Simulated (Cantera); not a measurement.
Cantera run:

```python
import numpy as np
import cantera as ct

gas_names = """
    CL CL2 H HCL H2 N NH NH2 NH3 N2 N2H2 N2H4 Ti TiCL TiCL2 TiCL3 TiCL4
""".split()
cond_names = """
    NH4CL(a) NH4CL(b) Ti(a) Ti(b) Ti(L) TiCL2(s) TiCL3(s) TiCL4(L) TiN(s) TiN(L)
""".split()


# ... load() reads the species with a 1 bar reference pressure and builds the phases ...
atoms = {
    'TiCl4': {'Ti': 1, 'CL': 4},
    'N2': {'N': 2},
    'H2': {'H': 2},
    'NH3': {'N': 1, 'H': 3},
}
top_T = {'TiCL2(s)': 1300, 'TiCL3(s)': 1000}  # K; cautious upper limits of use, not melting points


# ... equilibrate(T, P, feed) seeds the gas with the atoms and calls Mixture.equilibrate('TP', solver="vcs", rtol=1e-11, max_steps=5000) ...
results = []
feed = {'TiCl4': 1, 'N2': 42, 'H2': 19, 'NH3': 1.2}  # mol
T = 1525  # K
P = 1000  # Pa
mix = equilibrate(T, P, feed)
results.append((T, P, feed, dict(zip(mix.species_names, mix.species_moles))))
x = sorted(zip(gas.X, gas.species_names), reverse=True)
print(f"T = {T:g} K  P = {P:g} Pa  gas = {mix.phase_moles(0):.4g} mol")
print("   x: " + "  ".join(f"{s} {v:.3e}" for v, s in x if v > 1e-06))
print("   condensed (mol): " + ("  ".join(f"{mix.phase(i).name} {mix.phase_moles(i):.4g}"
      for i in range(1, mix.n_phases) if mix.phase_moles(i) > 1e-12) or "none"))
```

It prints:

```
T = 1525 K  P = 1000 Pa  gas = 64.9 mol
   x: N2 6.487e-01  H2 2.897e-01  HCL 6.140e-02  H 1.273e-04  TiCL3 6.238e-05  CL 2.165e-05  TiCL2 4.455e-06  TiCL4 1.883e-06
   condensed (mol): TiN(s) 0.9955
```

Equilibrium computed with Cantera from the NASA thermochemical tables; the gas is ideal and each condensed phase is pure. TiN: taken at fixed stoichiometry.
